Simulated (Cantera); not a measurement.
An isothermal, constant-pressure homogeneous reactor starts with 1.46 % C2H4, 1.46 % O2, 97.1 % N2, equivalence ratio 3.0, at 1098 K and 5.00 bar.

Model: GRI-Mech 3.0 (53 species, 325 reactions), integrated in Cantera. GRI-Mech 3.0 was tuned for natural gas; its chemistry of ethylene as a main component is partial and can be far from experiment.

Predict: x(C2H4) at 100 s; x(H2) at 100 s; x(CH2CO) at 100 s.


```json
{
 "x(C2H4) at 100 s": "0.00295 (gas-phase equilibrium 1.63e-8)",
 "x(H2) at 100 s": "0.00627 (gas-phase equilibrium 0.0275)",
 "x(CH2CO) at 100 s": "7.47e-8 (gas-phase equilibrium 7.17e-11)"
}
```
